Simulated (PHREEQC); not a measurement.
## Acid mine or pickling water: speciation

Synthetic water in mg/L, 20 °C, pH 3.92, pe 9.1:

```tsv
constituent	mg/L
Na	636
K	256
Ca	460
Mg	97.4
Cl	506
S(6) as SO4	2340
B	2.56
```

Cl is adjusted to close the charge balance.
Valence states are taken as typed.

Model: ion-association model, phreeqc.dat, run in PHREEQC.

Problem. Give the saturation index SI = log(IAP/K) of Halite (NaCl), Sylvite (KCl), Gypsum (CaSO4:2H2O), before anything precipitates. Which could form?

Solution. Halite -5.12; Sylvite -5.07; Gypsum -0.06. All of them are undersaturated. (pH 3.92.)

A positive SI says that a solid can form, not how fast.
